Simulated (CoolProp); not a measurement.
The fluid at 298.15 K and 15.5 MPa is throttled through a valve to 9.15 MPa with no heat exchange. The same conditions are run with several fluids, on thermodynamics alone (safety and materials aside).

Values from CoolProp's reference Helmholtz-energy equation of state of each fluid (tetrahydrofuran: Fiedler 2023; decamethylcyclopentasiloxane (D5): Thol 2019; vinyl chloride: Thol 2022; R1234yf: Lemmon 2022; acetone: Lemmon 2006).

```csv
fluid,temperature change (K),final density (kg/m³)
tetrahydrofuran,+2.7,887
decamethylcyclopentasiloxane (D5),+2.7,963
vinyl chloride,+2.1,913
R1234yf,+1.2,1140
acetone,+2.3,791
```
